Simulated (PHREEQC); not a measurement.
PHREEQC input (ion-association model, wateq4f.dat):

```
SOLUTION 1
  temp 25
  units mol/kgw
  pH 7 charge
  As(3) 0.016
  Na 0.016
  S(6) 0.032
  Zn 0.032
END
```

Output (species under 1e-12 mol/kgw left out):

```
Initial solution 1.

-----------------------------Solution composition------------------------------

	Elements           Molality       Moles

	As(3)             1.600e-02   1.600e-02
	Na                1.600e-02   1.600e-02
	S(6)              3.200e-02   3.200e-02
	Zn                3.200e-02   3.200e-02

----------------------------Description of solution----------------------------

                                       pH  =   8.440      Charge balance
                                       pe  =   4.000
                        Activity of water  =   0.999
                 Ionic strength (mol/kgw)  =   7.720e-02
                       Mass of water (kg)  =   1.000e+00
                 Total alkalinity (eq/kg)  =   1.600e-02
                       Temperature (°C)  =  25.00
                  Electrical balance (eq)  =   6.005e-13
 Percent error, 100*(Cat-|An|)/(Cat+|An|)  =   0.00
                               Iterations  =  11
                                  Total H  = 1.110700e+02
                                  Total O  = 5.569502e+01

----------------------------Distribution of species----------------------------

                                               Log       Log       Log    mole V
   Species          Molality    Activity  Molality  Activity     Gamma  cm³/mol

   OH-             3.529e-06   2.756e-06    -5.452    -5.560    -0.107     (0)
   H+              4.339e-09   3.627e-09    -8.363    -8.440    -0.078      0.00
   H2O             5.551e+01   9.986e-01     1.744    -0.001     0.000     18.07
As(3)         1.600e-02
   H3AsO3          1.280e-02   1.303e-02    -1.893    -1.885     0.008     (0)
   H2AsO3-         3.196e-03   2.544e-03    -2.495    -2.595    -0.099     (0)
   HAsO3-2         3.485e-09   1.399e-09    -8.458    -8.854    -0.396     (0)
   H4AsO3+         2.943e-11   2.343e-11   -10.531   -10.630    -0.099     (0)
Na            1.600e-02
   Na+             1.542e-02   1.231e-02    -1.812    -1.910    -0.098     (0)
   NaSO4-          5.771e-04   4.638e-04    -3.239    -3.334    -0.095     (0)
S(6)          3.200e-02
   SO4-2           1.856e-02   7.519e-03    -1.732    -2.124    -0.392     (0)
   ZnSO4           9.822e-03   9.998e-03    -2.008    -2.000     0.008     (0)
   Zn(SO4)2-2      1.522e-03   6.111e-04    -2.818    -3.214    -0.396     (0)
   NaSO4-          5.771e-04   4.638e-04    -3.239    -3.334    -0.095     (0)
   HSO4-           3.342e-09   2.652e-09    -8.476    -8.576    -0.100     (0)
Zn            3.200e-02
   Zn+2            1.318e-02   5.672e-03    -1.880    -2.246    -0.366     (0)
   ZnSO4           9.822e-03   9.998e-03    -2.008    -2.000     0.008     (0)
   Zn(OH)2         5.316e-03   5.411e-03    -2.274    -2.267     0.008     (0)
   ZnOH+           2.151e-03   1.712e-03    -2.667    -2.766    -0.099     (0)
   Zn(SO4)2-2      1.522e-03   6.111e-04    -2.818    -3.214    -0.396     (0)
   Zn(OH)3-        5.918e-06   4.711e-06    -5.228    -5.327    -0.099     (0)
   Zn(OH)4-2       5.119e-10   2.055e-10    -9.291    -9.687    -0.396     (0)

------------------------------Saturation indices-------------------------------

  Phase               SI** log IAP   log K(298 K,   1 atm)

  Arsenolite       -2.39     -3.77   -1.38  As2O3
  As_native       -26.67    -39.20  -12.53  As
  Bianchite        -2.61     -4.37   -1.76  ZnSO4:6H2O
  Claudetite       -2.43     -3.77   -1.34  As2O3
  Goslarite        -2.41     -4.37   -1.96  ZnSO4:7H2O
  H2(g)           -24.88    -28.03   -3.15  H2
  H2O(g)           -1.51     -0.00    1.51  H2O
  Mirabilite       -4.84     -5.95   -1.11  Na2SO4:10H2O
  O2(g)           -33.43    -36.32   -2.89  O2
  Thenardite       -5.76     -5.94   -0.18  Na2SO4
  Zincite(c)        3.49     14.63   11.14  ZnO
  Zincosite        -7.38     -4.37    3.01  ZnSO4
  Zn(OH)2-a         2.18     14.63   12.45  Zn(OH)2
  Zn(OH)2-b         2.88     14.63   11.75  Zn(OH)2
  Zn(OH)2-c         2.43     14.63   12.20  Zn(OH)2
  Zn(OH)2-e         3.13     14.63   11.50  Zn(OH)2
  Zn(OH)2-g         2.92     14.63   11.71  Zn(OH)2
  Zn2(OH)2SO4       2.76     10.26    7.50  Zn2(OH)2SO4
  Zn3O(SO4)2      -13.13      5.89   19.02  ZnO:2ZnSO4
  Zn4(OH)6SO4      11.13     39.53   28.40  Zn4(OH)6SO4
  ZnMetal         -36.00    -10.25   25.76  Zn
  ZnO(a)            3.32     14.63   11.31  ZnO
  ZnSO4:H2O        -3.80     -4.37   -0.57  ZnSO4:H2O

**For a gas, SI = log10(fugacity). Fugacity = pressure * phi / 1 atm.
  For ideal gases, phi = 1.
```

No solid was allowed to form. Saturation is exceeded, for instance for Zn(OH)2-e, Zn4(OH)6SO4; the values hold only as long as no solid forms. Complexes and solids missing from the database can't appear. Rows of some solids may be left out of the saturation table. The pe isn't typed and stays at its default of 4, so the indices of metals, sulfur and redox gases mean little.
